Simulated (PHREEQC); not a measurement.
Part of a PHREEQC output (ion-association model, wateq4f.dat) (species under 1e-09 mol/kgw left out):

```
Initial solution 1.

-----------------------------Solution composition------------------------------

	Elements           Molality       Moles

	As(5)             5.000e-05   5.000e-05
	Cl                1.600e-03   1.600e-03
	F                 3.300e-04   3.300e-04
	Na                1.930e-03   1.930e-03
	S(6)              2.100e-01   2.100e-01
	Zn                2.100e-01   2.100e-01

----------------------------Description of solution----------------------------

                                       pH  =   4.857      Charge balance
                                       pe  =   4.000
                        Activity of water  =   0.995
                 Ionic strength (mol/kgw)  =   3.753e-01
                       Mass of water (kg)  =   1.000e+00
                 Total alkalinity (eq/kg)  =  -5.000e-05
                       Temperature (°C)  =  80.00
                  Electrical balance (eq)  =  -5.102e-14
 Percent error, 100*(Cat-|An|)/(Cat+|An|)  =  -0.00
                               Iterations  =   9
                                  Total H  = 1.110128e+02
                                  Total O  = 5.634650e+01

----------------------------Distribution of species----------------------------

                                               Log       Log       Log    mole V
   Species          Molality    Activity  Molality  Activity     Gamma  cm³/mol

   H+              1.842e-05   1.390e-05    -4.735    -4.857    -0.122      0.00
   OH-             2.790e-08   1.749e-08    -7.554    -7.757    -0.203     (0)
   H2O             5.551e+01   9.953e-01     1.744    -0.002     0.000     18.54
As(5)         5.000e-05
   H2AsO4-         4.901e-05   3.448e-05    -4.310    -4.462    -0.153     (0)
   HAsO4-2         8.570e-07   2.100e-07    -6.067    -6.678    -0.611     (0)
   H3AsO4          1.368e-07   1.491e-07    -6.864    -6.826     0.038     (0)
Cl            1.600e-03
   Cl-             1.099e-03   6.979e-04    -2.959    -3.156    -0.197     (0)
   ZnCl+           5.004e-04   3.221e-04    -3.301    -3.492    -0.191     (0)
   ZnCl2           2.602e-07   2.837e-07    -6.585    -6.547     0.038     (0)
   ZnOHCl          3.358e-08   3.661e-08    -7.474    -7.436     0.038     (0)
F             3.300e-04
   F-              2.150e-04   1.348e-04    -3.668    -3.870    -0.203     (0)
   ZnF+            1.073e-04   7.550e-05    -3.969    -4.122    -0.153     (0)
   HF              7.631e-06   8.319e-06    -5.117    -5.080     0.038     (0)
   NaF             8.672e-08   9.455e-08    -7.062    -7.024     0.038     (0)
   HF2-            7.664e-09   4.805e-09    -8.116    -8.318    -0.203     (0)
Na            1.930e-03
   Na+             1.775e-03   1.219e-03    -2.751    -2.914    -0.163     (0)
   NaSO4-          1.546e-04   1.057e-04    -3.811    -3.976    -0.165     (0)
   NaF             8.672e-08   9.455e-08    -7.062    -7.024     0.038     (0)
S(6)          2.100e-01
   ZnSO4           8.766e-02   9.557e-02    -1.057    -1.020     0.038     (0)
   SO4-2           6.495e-02   1.289e-02    -1.187    -1.890    -0.702     (0)
   Zn(SO4)2-2      2.857e-02   7.001e-03    -1.544    -2.155    -0.611     (0)
   NaSO4-          1.546e-04   1.057e-04    -3.811    -3.976    -0.165     (0)
   HSO4-           1.083e-04   7.138e-05    -3.965    -4.146    -0.181     (0)
Zn            2.100e-01
   Zn+2            9.308e-02   2.213e-02    -1.031    -1.655    -0.624     (0)
   ZnSO4           8.766e-02   9.557e-02    -1.057    -1.020     0.038     (0)
   Zn(SO4)2-2      2.857e-02   7.001e-03    -1.544    -2.155    -0.611     (0)
   ZnCl+           5.004e-04   3.221e-04    -3.301    -3.492    -0.191     (0)
   ZnF+            1.073e-04   7.550e-05    -3.969    -4.122    -0.153     (0)
   ZnOH+           8.358e-05   5.881e-05    -4.078    -4.231    -0.153     (0)
   ZnCl2           2.602e-07   2.837e-07    -6.585    -6.547     0.038     (0)
   ZnOHCl          3.358e-08   3.661e-08    -7.474    -7.436     0.038     (0)
   Zn(OH)2         1.309e-09   1.427e-09    -8.883    -8.845     0.038     (0)

------------------------------Saturation indices-------------------------------

  Phase               SI** log IAP   log K(353 K,   1 atm)

  As2O5(cr)       -21.01    -13.65    7.37  As2O5
  Bianchite        -1.77     -3.56   -1.78  ZnSO4:6H2O
  Goslarite        -1.98     -3.56   -1.58  ZnSO4:7H2O
  H2(g)           -17.71    -21.06   -3.35  H2
  H2O(g)           -0.31     -0.00    0.31  H2O
  Halite           -7.76     -6.07    1.69  NaCl
  Mirabilite       -8.79     -7.74    1.05  Na2SO4:10H2O
  O2(g)           -32.16    -35.27   -3.11  O2
  Thenardite       -7.47     -7.72   -0.24  Na2SO4
  Zincite(c)       -0.59      8.06    8.64  ZnO
  Zincosite        -4.36     -3.54    0.82  ZnSO4
  Zn(OH)2-a        -4.40      8.05   12.45  Zn(OH)2
  Zn(OH)2-b        -3.70      8.05   11.75  Zn(OH)2
  Zn(OH)2-c        -4.15      8.05   12.20  Zn(OH)2
  Zn(OH)2-e        -3.45      8.05   11.50  Zn(OH)2
  Zn(OH)2-g        -3.66      8.05   11.71  Zn(OH)2
  Zn2(OH)2SO4      -2.99      4.51    7.50  Zn2(OH)2SO4
  Zn2(OH)3Cl       -7.10      8.10   15.20  Zn2(OH)3Cl
  Zn3O(SO4)2      -10.98      0.97   11.94  ZnO:2ZnSO4
  Zn4(OH)6SO4      -7.78     20.62   28.40  Zn4(OH)6SO4
  Zn5(OH)8Cl2     -14.25     24.25   38.50  Zn5(OH)8Cl2
  ZnCl2           -13.00     -7.97    5.03  ZnCl2
  ZnF2             -6.38     -9.40   -3.01  ZnF2
  ZnMetal         -31.21     -9.66   21.56  Zn
  ZnO(a)           -3.25      8.06   11.31  ZnO
  ZnSO4:H2O        -1.76     -3.55   -1.78  ZnSO4:H2O

**For a gas, SI = log10(fugacity). Fugacity = pressure * phi / 1 atm.
  For ideal gases, phi = 1.
```

**Question.** What share of the Zn does its main species hold, and what mean charge does dissolved Zn carry?

**Answer.** Zn+2 holds 44 % of the Zn; over all its species the charge per Zn is 0.62.

Precipitation was switched off in this run. Away from 25 °C the constants follow the database's enthalpies or fits; those with neither stay at their 25 °C values. The database has no arsenate complexes of Zn. Rows of some solids may be left out of the saturation table. The pe isn't typed and stays at its default of 4, so the indices of metals, sulfur and redox gases mean little. Solids whose constants lack an enthalpy keep their 25 °C log K in the table.
